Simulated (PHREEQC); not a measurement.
Part of a PHREEQC output (ion-association model, wateq4f.dat) (species under 1e-09 mol/kgw left out):

```
Initial solution 1.

-----------------------------Solution composition------------------------------

	Elements           Molality       Moles

	Ca                3.072e-03   3.072e-03
	Cl                3.953e-03   3.953e-03
	K                 2.713e-04   2.713e-04
	Mg                2.713e-03   2.713e-03
	Na                1.014e-03   1.014e-03
	Pb                2.749e-05   2.749e-05
	S(6)              5.710e-03   5.710e-03
	Zn                2.511e-06   2.511e-06

----------------------------Description of solution----------------------------

                                       pH  =   2.840
                                       pe  =   8.000
                        Activity of water  =   1.000
                 Ionic strength (mol/kgw)  =   2.060e-02
                       Mass of water (kg)  =   1.000e+00
                 Total alkalinity (eq/kg)  =  -2.007e-03
                       Temperature (°C)  =  25.00
                  Electrical balance (eq)  =  -4.500e-04
 Percent error, 100*(Cat-|An|)/(Cat+|An|)  =  -1.86
                               Iterations  =   4
                                  Total H  = 1.110144e+02
                                  Total O  = 5.552906e+01

----------------------------Distribution of species----------------------------

                                               Log       Log       Log    mole V
   Species          Molality    Activity  Molality  Activity     Gamma  cm³/mol

   H+              1.627e-03   1.445e-03    -2.789    -2.840    -0.051      0.00
   H2O             5.551e+01   9.997e-01     1.744    -0.000     0.000     18.07
Ca            3.072e-03
   Ca+2            2.417e-03   1.412e-03    -2.617    -2.850    -0.234     (0)
   CaSO4           6.482e-04   6.513e-04    -3.188    -3.186     0.002     (0)
   CaHSO4+         6.345e-06   5.515e-06    -5.198    -5.258    -0.061     (0)
Cl            3.953e-03
   Cl-             3.951e-03   3.421e-03    -2.403    -2.466    -0.063     (0)
   PbCl+           1.333e-06   1.159e-06    -5.875    -5.936    -0.061     (0)
   ZnCl+           1.179e-08   1.023e-08    -7.928    -7.990    -0.062     (0)
   PbCl2           6.254e-09   6.284e-09    -8.204    -8.202     0.002     (0)
K             2.713e-04
   K+              2.670e-04   2.312e-04    -3.573    -3.636    -0.063     (0)
   KSO4-           4.297e-06   3.757e-06    -5.367    -5.425    -0.058     (0)
Mg            2.713e-03
   Mg+2            2.057e-03   1.216e-03    -2.687    -2.915    -0.228     (0)
   MgSO4           6.559e-04   6.590e-04    -3.183    -3.181     0.002     (0)
Na            1.014e-03
   Na+             1.003e-03   8.734e-04    -2.999    -3.059    -0.060     (0)
   NaSO4-          1.158e-05   1.012e-05    -4.936    -4.995    -0.058     (0)
Pb            2.749e-05
   Pb+2            1.490e-05   8.508e-06    -4.827    -5.070    -0.243     (0)
   PbSO4           1.101e-05   1.106e-05    -4.958    -4.956     0.002     (0)
   PbCl+           1.333e-06   1.159e-06    -5.875    -5.936    -0.061     (0)
   Pb(SO4)2-2      2.352e-07   1.342e-07    -6.629    -6.872    -0.243     (0)
   PbCl2           6.254e-09   6.284e-09    -8.204    -8.202     0.002     (0)
S(6)          5.710e-03
   SO4-2           3.998e-03   2.312e-03    -2.398    -2.636    -0.238     (0)
   MgSO4           6.559e-04   6.590e-04    -3.183    -3.181     0.002     (0)
   CaSO4           6.482e-04   6.513e-04    -3.188    -3.186     0.002     (0)
   HSO4-           3.734e-04   3.250e-04    -3.428    -3.488    -0.060     (0)
   NaSO4-          1.158e-05   1.012e-05    -4.936    -4.995    -0.058     (0)
   PbSO4           1.101e-05   1.106e-05    -4.958    -4.956     0.002     (0)
   CaHSO4+         6.345e-06   5.515e-06    -5.198    -5.258    -0.061     (0)
   KSO4-           4.297e-06   3.757e-06    -5.367    -5.425    -0.058     (0)
   ZnSO4           5.996e-07   6.024e-07    -6.222    -6.220     0.002     (0)
   Pb(SO4)2-2      2.352e-07   1.342e-07    -6.629    -6.872    -0.243     (0)
   Zn(SO4)2-2      1.983e-08   1.132e-08    -7.703    -7.946    -0.243     (0)
Zn            2.511e-06
   Zn+2            1.880e-06   1.111e-06    -5.726    -5.954    -0.228     (0)
   ZnSO4           5.996e-07   6.024e-07    -6.222    -6.220     0.002     (0)
   Zn(SO4)2-2      1.983e-08   1.132e-08    -7.703    -7.946    -0.243     (0)
   ZnCl+           1.179e-08   1.023e-08    -7.928    -7.990    -0.062     (0)

------------------------------Saturation indices-------------------------------

  Phase               SI** log IAP   log K(298 K,   1 atm)

  Anglesite         0.08     -7.71   -7.79  PbSO4
  Bianchite        -6.83     -8.59   -1.76  ZnSO4:6H2O
  Brucite         -14.08      2.76   16.84  Mg(OH)2
  Cotunnite        -5.23    -10.00   -4.77  PbCl2
  Epsomite         -3.41     -5.55   -2.14  MgSO4:7H2O
  Goslarite        -6.63     -8.59   -1.96  ZnSO4:7H2O
  Gypsum           -0.91     -5.49   -4.58  CaSO4:2H2O
  H2(g)           -21.68    -24.83   -3.15  H2
  H2O(g)           -1.51     -0.00    1.51  H2O
  Halite           -7.11     -5.52    1.58  NaCl
  Larnakite        -6.82     -7.10   -0.28  PbO:PbSO4
  Litharge        -12.11      0.61   12.72  PbO
  Massicot        -12.30      0.61   12.91  PbO
  Minium          -50.18     23.51   73.69  Pb3O4
  Mirabilite       -7.64     -8.75   -1.11  Na2SO4:10H2O
  O2(g)           -39.83    -42.72   -2.89  O2
  Pb(OH)2          -7.54      0.61    8.15  Pb(OH)2
  Pb2O(OH)2       -24.98      1.22   26.20  PbO:Pb(OH)2
  Pb2O3           -38.14     22.90   61.04  Pb2O3
  Pb3O2SO4        -16.89     -6.49   10.40  PbSO4:2PbO
  Pb4(OH)6SO4     -26.98     -5.88   21.10  Pb4(OH)6SO4
  Pb4O3SO4        -27.98     -5.88   22.10  PbSO4:3PbO
  PbMetal         -25.34    -21.07    4.27  Pb
  PbO:0.3H2O      -12.37      0.61   12.98  PbO:0.33H2O
  Plattnerite     -27.01     22.29   49.30  PbO2
  Portlandite     -19.97      2.83   22.80  Ca(OH)2
  Thenardite       -8.57     -8.75   -0.18  Na2SO4
  Zincite(c)      -11.41     -0.27   11.14  ZnO
  Zincosite       -11.60     -8.59    3.01  ZnSO4
  Zn(OH)2-a       -12.72     -0.27   12.45  Zn(OH)2
  Zn(OH)2-b       -12.02     -0.27   11.75  Zn(OH)2
  Zn(OH)2-c       -12.47     -0.27   12.20  Zn(OH)2
  Zn(OH)2-e       -11.77     -0.27   11.50  Zn(OH)2
  Zn(OH)2-g       -11.98     -0.27   11.71  Zn(OH)2
  Zn2(OH)2SO4     -16.36     -8.86    7.50  Zn2(OH)2SO4
  Zn2(OH)3Cl      -21.05     -5.85   15.20  Zn2(OH)3Cl
  Zn3O(SO4)2      -36.47    -17.45   19.02  ZnO:2ZnSO4
  Zn4(OH)6SO4     -37.81     -9.41   28.40  Zn4(OH)6SO4
  Zn5(OH)8Cl2     -50.48    -11.98   38.50  Zn5(OH)8Cl2
  ZnCl2           -17.92    -10.89    7.03  ZnCl2
  ZnMetal         -47.71    -21.95   25.76  Zn
  ZnO(a)          -11.58     -0.27   11.31  ZnO
  ZnSO4:H2O        -8.02     -8.59   -0.57  ZnSO4:H2O

**For a gas, SI = log10(fugacity). Fugacity = pressure * phi / 1 atm.
  For ideal gases, phi = 1.
```

What share of the S does its main species hold, and what mean charge does dissolved S carry?

SO4-2 holds 70 % of the S; over all its species the charge per S is -1.47.

No solid was allowed to form. Saturation is exceeded, for instance for Anglesite; the values hold only as long as no solid forms. Rows of some solids may be left out of the saturation table.
